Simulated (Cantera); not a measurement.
## Dilute partial oxidation

An isothermal, constant-pressure homogeneous reactor starts with 2.90 % C₂H₄, 0.579 % O₂, 96.5 % N₂, equivalence ratio 15, at 1375 K and 100000 Pa.

Computed with Cantera and GRI-Mech 3.0 (53 species, 325 reactions). GRI-Mech 3.0 was tuned for natural gas; its chemistry of ethylene as a main component is partial and can be far from experiment. GRI-Mech 3.0 stops at C3 and has no aromatics, soot or wall deposition, so with more carbon than oxygen in the feed, carbon stays in small species such as C2H2 where larger ones or solid carbon would form.

```csv
t (s),x C₂H₄,x O₂,x C₂H,x H₂,x H₂O₂,x CO₂,x OH
0.000100,0.0290,0.00579,<1e-12,3.41e-6,1.17e-12,2.52e-11,3.29e-9
0.000295,0.0246,0.00407,7.50e-8,0.00345,3.52e-7,3.33e-5,7.63e-6
0.000871,0.0171,0.00140,2.05e-8,0.0105,2.09e-8,0.000145,7.21e-7
0.00257,0.0124,0.000544,8.45e-9,0.0150,3.89e-9,0.000179,1.11e-7
0.00758,0.00794,0.000208,4.27e-9,0.0190,1.03e-9,0.000190,2.21e-8
0.0224,0.00435,8.16e-5,2.14e-9,0.0224,2.65e-10,0.000194,6.60e-9
0.0660,0.00205,3.19e-5,1.05e-9,0.0245,6.17e-11,0.000197,2.60e-9
0.195,0.000950,1.04e-5,5.72e-10,0.0256,1.25e-11,0.000200,1.29e-9
0.574,0.000642,1.62e-6,4.08e-10,0.0259,1.50e-12,0.000204,8.88e-10
1.69,0.000623,1.68e-8,3.82e-10,0.0259,<1e-12,0.000213,8.21e-10
5.00,0.000624,<1e-12,3.81e-10,0.0260,<1e-12,0.000235,7.99e-10
```
x: mole fraction; the columns are a selection and need not sum to one.

Equilibrium at this temperature and pressure: C₂H₄ 0.000194, O₂ <1e-12, C₂H 8.93e-11, H₂ 0.0312, H₂O₂ <1e-12, CO₂ 8.65e-10, OH <1e-12 (gas phase only).
